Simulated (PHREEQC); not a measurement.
Part of a PHREEQC output (ion-association model, phreeqc.dat) (species under 1e-09 mol/kgw left out):

```
Initial solution 1.

-----------------------------Solution composition------------------------------

	Elements           Molality       Moles

	Mn(2)             9.300e-04   9.300e-04
	N(5)              2.600e-02   2.600e-02
	S(6)              1.220e-03   1.220e-03
	Zn                2.900e-04   2.900e-04

----------------------------Description of solution----------------------------

                                       pH  =   1.655      Charge balance
                                       pe  =   4.000
    Specific Conductance (µS/cm,  25°C)  = 9768
                        Density (g/cm³)  =   0.99809
                               Volume (L)  =   1.00375
                        Activity of water  =   0.999
                 Ionic strength (mol/kgw)  =   2.938e-02
                       Mass of water (kg)  =   1.000e+00
                 Total alkalinity (eq/kg)  =  -2.600e-02
                       Temperature (°C)  =  25.00
                  Electrical balance (eq)  =  -1.733e-15
 Percent error, 100*(Cat-|An|)/(Cat+|An|)  =  -0.00
                               Iterations  =   9
                                  Total H  = 1.110384e+02
                                  Total O  = 5.558910e+01

----------------------------Distribution of species----------------------------

                                               Log       Log       Log    mole V
   Species          Molality    Activity  Molality  Activity     Gamma  cm³/mol

   H+              2.532e-02   2.215e-02    -1.597    -1.655    -0.058      0.00
   H2O             5.551e+01   9.991e-01     1.744    -0.000     0.000     18.07
Mn(2)         9.300e-04
   Mn+2            9.055e-04   4.960e-04    -3.043    -3.305    -0.261    -19.13
   MnSO4           2.358e-05   2.374e-05    -4.628    -4.625     0.003     22.54
   Mn(NO3)2        9.394e-07   9.458e-07    -6.027    -6.024     0.003     41.04
N(5)          2.600e-02
   NO3-            2.600e-02   2.189e-02    -1.585    -1.660    -0.075     29.62
   Mn(NO3)2        9.394e-07   9.458e-07    -6.027    -6.024     0.003     41.04
S(6)          1.220e-03
   HSO4-           6.812e-04   5.796e-04    -3.167    -3.237    -0.070     40.41
   SO4-2           5.058e-04   2.691e-04    -3.296    -3.570    -0.274     15.04
   MnSO4           2.358e-05   2.374e-05    -4.628    -4.625     0.003     22.54
   ZnSO4           9.379e-06   9.443e-06    -5.028    -5.025     0.003     21.71
   Zn(SO4)2-2      3.941e-08   2.066e-08    -7.404    -7.685    -0.281    -12.40
Zn            2.900e-04
   Zn+2            2.806e-04   1.497e-04    -3.552    -3.825    -0.273    -24.97
   ZnSO4           9.379e-06   9.443e-06    -5.028    -5.025     0.003     21.71
   Zn(SO4)2-2      3.941e-08   2.066e-08    -7.404    -7.685    -0.281    -12.40

------------------------------Saturation indices-------------------------------

  Phase               SI** log IAP   log K(298 K,   1 atm)

  H2(g)           -11.36    -14.46   -3.10  H2
  H2O(g)           -1.50     -0.00    1.50  H2O
  Hausmannite     -49.71     11.32   61.03  Mn3O4
  Manganite       -19.68      5.66   25.34  MnOOH
  O2(g)           -60.57    -63.46   -2.89  O2
  Pyrochroite     -15.20      0.00   15.20  Mn(OH)2
  Pyrolusite      -30.07     11.31   41.38  MnO2:H2O
  Zn(OH)2(e)      -12.02     -0.52   11.50  Zn(OH)2

**For a gas, SI = log10(fugacity). Fugacity = pressure * phi / 1 atm.
  For ideal gases, phi = 1.
```

What share of the Zn does its main species hold, and what mean charge does dissolved Zn carry?

Zn+2 holds 97 % of the Zn; over all its species the charge per Zn is 1.93.

Precipitation was switched off in this run. Rows of some solids may be left out of the saturation table. The pe isn't typed and stays at its default of 4, so the indices of metals, sulfur and redox gases mean little.
